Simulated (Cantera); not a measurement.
Cantera run:

```python
import numpy as np
import cantera as ct

gas_names = """
    C CO COS CO2 CS CS2 C2 C2O C3 C3O2 C4 C5 Fe FeC5O5 FeO O O2 O3 S SO SO2 SO3 S2 S2O S8
""".split()
cond_names = """
    C(gr) Fe(a) Fe(c) Fe(d) Fe(L) FeC5O5(L) FeO(s) FeO(L) FeS(a) FeS(b) FeS(c) FeS(L) FeSO4(s) FeS2(s)
    Fe2O3(s) Fe2S3O12(s) Fe3O4(s) S(cr1) S(cr2) S(L)
""".split()


def load(file, names, dense=False):
    # The tables refer to 1 bar. Condensed volumes are neglected.
    table = {s.name: s for s in ct.Species.list_from_file(file)}
    out = []
    for n in names:
        d = dict(table[n].input_data)
        d["thermo"] = dict(d["thermo"], **{"reference-pressure": 1e5})
        if dense:
            d["equation-of-state"] = {"model": "constant-volume", "density": "1e6 g/cm^3"}
        out.append(ct.Species.from_dict(d))
    return out


gas = ct.Solution(thermo="ideal-gas", species=load("nasa_gas.yaml", gas_names))
cond = {s.name: ct.Solution(thermo="fixed-stoichiometry", species=[s], name=s.name)
        for s in load("nasa_condensed.yaml", cond_names, dense=True)}
atoms = {
    'Fe2O3': {'Fe': 2, 'O': 3},
    'SO2': {'S': 1, 'O': 2},
    'CO2': {'C': 1, 'O': 2},
}
top_T = {'C(gr)': 4500, 'FeSO4(s)': 950, 'FeS2(s)': 1010, 'Fe2O3(s)': 1830, 'Fe2S3O12(s)': 1100, 'Fe3O4(s)': 1870}  # K; cautious upper limits of use, not melting points


def equilibrate(T, P, feed):
    n = {}
    for name, mol in feed.items():
        for a, k in atoms[name].items():
            n[a] = n.get(a, 0.0) + k * mol
    gas.TPX = T, P, n
    mass = sum(n.values()) * gas.mean_molecular_weight
    gas.equilibrate("TP")
    valid = [c for c in cond.values() if c.min_temp <= T <= top_T.get(c.name, c.max_temp)]
    mix = ct.Mixture([(gas, mass / gas.mean_molecular_weight)] + [(c, 0.0) for c in valid])
    mix.T, mix.P = T, P
    mix.equilibrate("TP", solver="vcs", rtol=1e-11, max_steps=5000)
    return mix


results = []
P = 25000  # Pa
for T in [1325, 1350, 1375, 1400, 1425, 1450, 1475, 1500, 1525, 1550, 1575, 1600, 1625]:
    for m in [0.29, 0.39, 0.52, 0.7, 0.93, 1.2, 1.7, 2.2, 3, 4, 5.3]:
        feed = {'Fe2O3': 1, 'SO2': 0.28, 'CO2': m}  # mol
        mix = equilibrate(T, P, feed)
        results.append((T, P, feed, dict(zip(mix.species_names, mix.species_moles))))

for T, P, feed, n in results:
    print(f"{T:7g} {feed['CO2']:10.4g}  " + (" + ".join(c for c in cond_names if n.get(c, 0) > 1e-12) or "gas only"))
```

Result:

```
   1325       0.29  Fe2O3(s) + Fe3O4(s)
   1325       0.39  Fe2O3(s) + Fe3O4(s)
   1325       0.52  Fe2O3(s) + Fe3O4(s)
   1325        0.7  Fe2O3(s) + Fe3O4(s)
   1325       0.93  Fe2O3(s) + Fe3O4(s)
   1325        1.2  Fe2O3(s) + Fe3O4(s)
   1325        1.7  Fe2O3(s) + Fe3O4(s)
   1325        2.2  Fe2O3(s) + Fe3O4(s)
   1325          3  Fe2O3(s) + Fe3O4(s)
   1325          4  Fe2O3(s) + Fe3O4(s)
   1325        5.3  Fe2O3(s) + Fe3O4(s)
   1350       0.29  Fe2O3(s) + Fe3O4(s)
   1350       0.39  Fe2O3(s) + Fe3O4(s)
   1350       0.52  Fe2O3(s) + Fe3O4(s)
   1350        0.7  Fe2O3(s) + Fe3O4(s)
   1350       0.93  Fe2O3(s) + Fe3O4(s)
   1350        1.2  Fe2O3(s) + Fe3O4(s)
   1350        1.7  Fe2O3(s) + Fe3O4(s)
   1350        2.2  Fe2O3(s) + Fe3O4(s)
   1350          3  Fe2O3(s) + Fe3O4(s)
   1350          4  Fe2O3(s) + Fe3O4(s)
   1350        5.3  Fe2O3(s) + Fe3O4(s)
   1375       0.29  Fe2O3(s) + Fe3O4(s)
   1375       0.39  Fe2O3(s) + Fe3O4(s)
   1375       0.52  Fe2O3(s) + Fe3O4(s)
   1375        0.7  Fe2O3(s) + Fe3O4(s)
   1375       0.93  Fe2O3(s) + Fe3O4(s)
   1375        1.2  Fe2O3(s) + Fe3O4(s)
   1375        1.7  Fe2O3(s) + Fe3O4(s)
   1375        2.2  Fe2O3(s) + Fe3O4(s)
   1375          3  Fe2O3(s) + Fe3O4(s)
   1375          4  Fe2O3(s) + Fe3O4(s)
   1375        5.3  Fe2O3(s) + Fe3O4(s)
   1400       0.29  Fe2O3(s) + Fe3O4(s)
   1400       0.39  Fe2O3(s) + Fe3O4(s)
   1400       0.52  Fe2O3(s) + Fe3O4(s)
   1400        0.7  Fe2O3(s) + Fe3O4(s)
   1400       0.93  Fe2O3(s) + Fe3O4(s)
   1400        1.2  Fe2O3(s) + Fe3O4(s)
   1400        1.7  Fe2O3(s) + Fe3O4(s)
   1400        2.2  Fe2O3(s) + Fe3O4(s)
   1400          3  Fe2O3(s) + Fe3O4(s)
   1400          4  Fe2O3(s) + Fe3O4(s)
   1400        5.3  Fe2O3(s) + Fe3O4(s)
   1425       0.29  Fe2O3(s) + Fe3O4(s)
   1425       0.39  Fe2O3(s) + Fe3O4(s)
   1425       0.52  Fe2O3(s) + Fe3O4(s)
   1425        0.7  Fe2O3(s) + Fe3O4(s)
   1425       0.93  Fe2O3(s) + Fe3O4(s)
   1425        1.2  Fe2O3(s) + Fe3O4(s)
   1425        1.7  Fe2O3(s) + Fe3O4(s)
   1425        2.2  Fe2O3(s) + Fe3O4(s)
   1425          3  Fe2O3(s) + Fe3O4(s)
   1425          4  Fe2O3(s) + Fe3O4(s)
   1425        5.3  Fe2O3(s) + Fe3O4(s)
   1450       0.29  Fe2O3(s) + Fe3O4(s)
   1450       0.39  Fe2O3(s) + Fe3O4(s)
   1450       0.52  Fe2O3(s) + Fe3O4(s)
   1450        0.7  Fe2O3(s) + Fe3O4(s)
   1450       0.93  Fe2O3(s) + Fe3O4(s)
   1450        1.2  Fe2O3(s) + Fe3O4(s)
   1450        1.7  Fe2O3(s) + Fe3O4(s)
   1450        2.2  Fe2O3(s) + Fe3O4(s)
   1450          3  Fe2O3(s) + Fe3O4(s)
   1450          4  Fe2O3(s) + Fe3O4(s)
   1450        5.3  Fe2O3(s) + Fe3O4(s)
   1475       0.29  Fe2O3(s) + Fe3O4(s)
   1475       0.39  Fe2O3(s) + Fe3O4(s)
   1475       0.52  Fe2O3(s) + Fe3O4(s)
   1475        0.7  Fe2O3(s) + Fe3O4(s)
   1475       0.93  Fe2O3(s) + Fe3O4(s)
   1475        1.2  Fe2O3(s) + Fe3O4(s)
   1475        1.7  Fe2O3(s) + Fe3O4(s)
   1475        2.2  Fe2O3(s) + Fe3O4(s)
   1475          3  Fe2O3(s) + Fe3O4(s)
   1475          4  Fe2O3(s) + Fe3O4(s)
   1475        5.3  Fe2O3(s) + Fe3O4(s)
   1500       0.29  Fe2O3(s) + Fe3O4(s)
   1500       0.39  Fe2O3(s) + Fe3O4(s)
   1500       0.52  Fe2O3(s) + Fe3O4(s)
   1500        0.7  Fe2O3(s) + Fe3O4(s)
   1500       0.93  Fe2O3(s) + Fe3O4(s)
   1500        1.2  Fe2O3(s) + Fe3O4(s)
   1500        1.7  Fe2O3(s) + Fe3O4(s)
   1500        2.2  Fe2O3(s) + Fe3O4(s)
   1500          3  Fe2O3(s) + Fe3O4(s)
   1500          4  Fe2O3(s) + Fe3O4(s)
   1500        5.3  Fe2O3(s) + Fe3O4(s)
   1525       0.29  Fe2O3(s) + Fe3O4(s)
   1525       0.39  Fe2O3(s) + Fe3O4(s)
   1525       0.52  Fe2O3(s) + Fe3O4(s)
   1525        0.7  Fe2O3(s) + Fe3O4(s)
   1525       0.93  Fe2O3(s) + Fe3O4(s)
   1525        1.2  Fe2O3(s) + Fe3O4(s)
   1525        1.7  Fe2O3(s) + Fe3O4(s)
   1525        2.2  Fe2O3(s) + Fe3O4(s)
   1525          3  Fe2O3(s) + Fe3O4(s)
   1525          4  Fe3O4(s)
   1525        5.3  Fe3O4(s)
   1550       0.29  Fe2O3(s) + Fe3O4(s)
   1550       0.39  Fe2O3(s) + Fe3O4(s)
   1550       0.52  Fe2O3(s) + Fe3O4(s)
   1550        0.7  Fe2O3(s) + Fe3O4(s)
   1550       0.93  Fe2O3(s) + Fe3O4(s)
   1550        1.2  Fe2O3(s) + Fe3O4(s)
   1550        1.7  Fe2O3(s) + Fe3O4(s)
   1550        2.2  Fe3O4(s)
   1550          3  Fe3O4(s)
   1550          4  Fe3O4(s)
   1550        5.3  Fe3O4(s)
   1575       0.29  Fe2O3(s) + Fe3O4(s)
   1575       0.39  Fe2O3(s) + Fe3O4(s)
   1575       0.52  Fe2O3(s) + Fe3O4(s)
   1575        0.7  Fe2O3(s) + Fe3O4(s)
   1575       0.93  Fe3O4(s)
   1575        1.2  Fe3O4(s)
   1575        1.7  Fe3O4(s)
   1575        2.2  Fe3O4(s)
   1575          3  Fe3O4(s)
   1575          4  Fe3O4(s)
   1575        5.3  Fe3O4(s)
   1600       0.29  Fe2O3(s) + Fe3O4(s)
   1600       0.39  Fe3O4(s)
   1600       0.52  Fe3O4(s)
   1600        0.7  Fe3O4(s)
   1600       0.93  Fe3O4(s)
   1600        1.2  Fe3O4(s)
   1600        1.7  Fe3O4(s)
   1600        2.2  Fe3O4(s)
   1600          3  Fe3O4(s)
   1600          4  Fe3O4(s)
   1600        5.3  Fe3O4(s)
   1625       0.29  Fe3O4(s)
   1625       0.39  Fe3O4(s)
   1625       0.52  Fe3O4(s)
   1625        0.7  Fe3O4(s)
   1625       0.93  Fe3O4(s)
   1625        1.2  Fe3O4(s)
   1625        1.7  Fe3O4(s)
   1625        2.2  Fe3O4(s)
   1625          3  Fe3O4(s)
   1625          4  Fe3O4(s)
   1625        5.3  Fe3O4(s)
```

Method: chemical equilibrium by Gibbs-energy minimisation in Cantera with the NASA 1993 tables (ideal gas, pure condensed phases). Mutual solubility and eutectic melting of coexisting phases are not modelled.
